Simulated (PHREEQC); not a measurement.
0.42 g of hydrous ferric oxide (600 m²/g; 0.2 weak and 0.005 strong sites per Fe, Dzombak-Morel constants, diffuse double layer) in 1 kg of water with 0.01 mol/kgw of an inert sodium salt and 0.00083 mol Na2HAsO4, 4.9e-05 mol ZnSO4 and 7.1e-06 mol CaCl2, at 25 °C; the pH is set by adding NaOH or the inert anion's acid. O2 is buffered at 0.21 atm. The system is closed to CO2. Nothing may precipitate in this run.

Base run: PHREEQC, ion-association model, wateq4f.dat. Each further column changes one thing. The table gives As sorbed (%).

```json
[
 {"pH": "4", "base": "99.4", "no electrostatic term (-no_edl)": "95.4", "background salt from 0.01 to 0.001 mol/kgw": "99.6", "oxide from 0.42 to 2.1 g/kgw": "100.0", "0.00013 mol/kgw NaAsO2 added": "85.3"},
 {"pH": "5.33", "base": "96.1", "no electrostatic term (-no_edl)": "96.1", "background salt from 0.01 to 0.001 mol/kgw": "96.2", "oxide from 0.42 to 2.1 g/kgw": "100.0", "0.00013 mol/kgw NaAsO2 added": "82.9"},
 {"pH": "6", "base": "91.5", "no electrostatic term (-no_edl)": "97.3", "background salt from 0.01 to 0.001 mol/kgw": "91.4", "oxide from 0.42 to 2.1 g/kgw": "100.0", "0.00013 mol/kgw NaAsO2 added": "79.0"},
 {"pH": "6.67", "base": "83.7", "no electrostatic term (-no_edl)": "98.4", "background salt from 0.01 to 0.001 mol/kgw": "?", "oxide from 0.42 to 2.1 g/kgw": "100.0", "0.00013 mol/kgw NaAsO2 added": "72.5"},
 {"pH": "8", "base": "60.2", "no electrostatic term (-no_edl)": "99.7", "background salt from 0.01 to 0.001 mol/kgw": "59.6", "oxide from 0.42 to 2.1 g/kgw": "99.8", "0.00013 mol/kgw NaAsO2 added": "53.0"},
 {"pH": "9.33", "base": "23.4", "no electrostatic term (-no_edl)": "100.0", "background salt from 0.01 to 0.001 mol/kgw": "22.4", "oxide from 0.42 to 2.1 g/kgw": "79.9", "0.00013 mol/kgw NaAsO2 added": "20.7"},
 {"pH": "10", "base": "14.5", "no electrostatic term (-no_edl)": "100.0", "background salt from 0.01 to 0.001 mol/kgw": "?", "oxide from 0.42 to 2.1 g/kgw": "?", "0.00013 mol/kgw NaAsO2 added": "12.6"},
 {"pH": "10.67", "base": "9.7", "no electrostatic term (-no_edl)": "100.0", "background salt from 0.01 to 0.001 mol/kgw": "?", "oxide from 0.42 to 2.1 g/kgw": "36.8", "0.00013 mol/kgw NaAsO2 added": "6.2"},
 {"pH": "12", "base": "1.3", "no electrostatic term (-no_edl)": "99.9", "background salt from 0.01 to 0.001 mol/kgw": "0.9", "oxide from 0.42 to 2.1 g/kgw": "5.1", "0.00013 mol/kgw NaAsO2 added": "0.0"}
]
```

**Question.** What belongs in the gaps?

**Answer.** 
- 6.67, background salt from 0.01 to 0.001 mol/kgw: 83.4
- 10, background salt from 0.01 to 0.001 mol/kgw: 12.5
- 10, oxide from 0.42 to 2.1 g/kgw: 55.9
- 10.67, background salt from 0.01 to 0.001 mol/kgw: 7.2

The database has no arsenate complexes of Zn, Ca.
